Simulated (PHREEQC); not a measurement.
PHREEQC input (ion-association model, phreeqc.dat):

```
SOLUTION 1
  temp 20
  units mol/kgw
  pH 7 charge
  S(6) 0.086
  Cu(2) 0.07
END
```

Output (species under 1e-08 mol/kgw left out):

```
Initial solution 1.

-----------------------------Solution composition------------------------------

	Elements           Molality       Moles

	Cu(2)             7.000e-02   7.000e-02
	S(6)              8.600e-02   8.600e-02

----------------------------Description of solution----------------------------

                                       pH  =   1.914      Charge balance
                                       pe  =   4.000
    Specific Conductance (µS/cm,  20°C)  = 10338
                        Density (g/cm³)  =   1.01029
                               Volume (L)  =   1.00243
                        Activity of water  =   0.998
                 Ionic strength (mol/kgw)  =   1.712e-01
                       Mass of water (kg)  =   1.000e+00
                 Total alkalinity (eq/kg)  =  -3.200e-02
                       Temperature (°C)  =  20.00
                  Electrical balance (eq)  =   4.383e-10
 Percent error, 100*(Cat-|An|)/(Cat+|An|)  =   0.00
                               Iterations  =   8
                                  Total H  = 1.110444e+02
                                  Total O  = 5.585022e+01

----------------------------Distribution of species----------------------------

                                               Log       Log       Log    mole V
   Species          Molality    Activity  Molality  Activity     Gamma  cm³/mol

   H+              1.513e-02   1.218e-02    -1.820    -1.914    -0.094      0.00
   H2O             5.551e+01   9.976e-01     1.744    -0.001     0.000     18.05
Cu(2)         7.000e-02
   Cu+2            3.924e-02   1.356e-02    -1.406    -1.868    -0.462    -25.80
   CuSO4           3.076e-02   3.200e-02    -1.512    -1.495     0.017     12.42
   CuOH+           1.518e-08   1.111e-08    -7.819    -7.954    -0.136     (0)
S(6)          8.600e-02
   SO4-2           3.837e-02   1.197e-02    -1.416    -1.922    -0.506     15.17
   CuSO4           3.076e-02   3.200e-02    -1.512    -1.495     0.017     12.42
   HSO4-           1.687e-02   1.274e-02    -1.773    -1.895    -0.122     40.24

------------------------------Saturation indices-------------------------------

  Phase               SI** log IAP   log K(293 K,   1 atm)

  H2(g)           -11.87    -14.96   -3.09  H2
  H2O(g)           -1.63     -0.00    1.63  H2O
  O2(g)           -61.25    -64.11   -2.85  O2

**For a gas, SI = log10(fugacity). Fugacity = pressure * phi / 1 atm.
  For ideal gases, phi = 1.
```

Precipitation was switched off in this run. Rows of some solids may be left out of the saturation table. The pe isn't typed and stays at its default of 4, so the indices of metals, sulfur and redox gases mean little.
